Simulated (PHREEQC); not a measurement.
Dissolve 6.3 mmol/kgw H3AsO4, 0.27 mmol/kgw NaHCO3 and 0.41 mmol/kgw CuSO4 at 20 °C. Closed to the air; pH follows from the charge balance.

Equilibrium calculation in PHREEQC: ion-association model, wateq4f.dat.

Each row changes one thing in this solution. No solid was allowed to form.

```
case                                      pH  ionic strength (mol/kgw)  Cu+2 (mol/kgw)  SO4-2 (mol/kgw)  HSO4- (mol/kgw)  CuSO4 (mol/kgw)  SI of Chalcanthite (CuSO4:5H2O)  SI of Tenorite (CuO)
--------------------------------------  ----  ------------------------  --------------  ---------------  ---------------  ---------------  -------------------------------  --------------------
as made                                 2.47                   0.00539        0.000396         0.000321          7.51e-5          1.37e-5                            -4.50                 -6.40
diluted 10-fold with water              3.28                  0.000734         4.08e-5          3.91e-5          1.65e-6          2.47e-7                            -6.24                 -5.70
H3AsO4 left out                         6.40                   0.00161        0.000297         0.000393          1.20e-8          1.62e-5                            -4.43                 +1.39
H3AsO4 from 0.0063 to 0.063 mol/kgw     1.81                    0.0190        0.000404         0.000211              [?]              [?]                            -4.86                 -7.80
NaHCO3 from 0.00027 to 0.00135 mol/kgw  2.57                   0.00575        0.000396         0.000333          6.16e-5          1.39e-5                            -4.49                 -6.20
H3AsO4 from 0.0063 to 0.00567 mol/kgw   2.51                   0.00511        0.000396         0.000325          7.06e-5              [?]                            -4.49                 -6.32
7.8e-05 mol/kgw Cu(NO3)2 added          2.47                   0.00562        0.000472         0.000319          7.44e-5          1.60e-5                            -4.43                 -6.32
```

Task: Fill in the missing entries.

Result: 
- H3AsO4 from 0.0063 to 0.063 mol/kgw, HSO4- (mol/kgw): 0.000192
- H3AsO4 from 0.0063 to 0.063 mol/kgw, CuSO4 (mol/kgw): 5.98e-6
- H3AsO4 from 0.0063 to 0.00567 mol/kgw, CuSO4 (mol/kgw): 1.40e-5

Complexes and solids missing from the database can't appear. Some of these states are supersaturated (in Malachite, Brochantite, for instance). The database has no arsenate complexes of Cu.
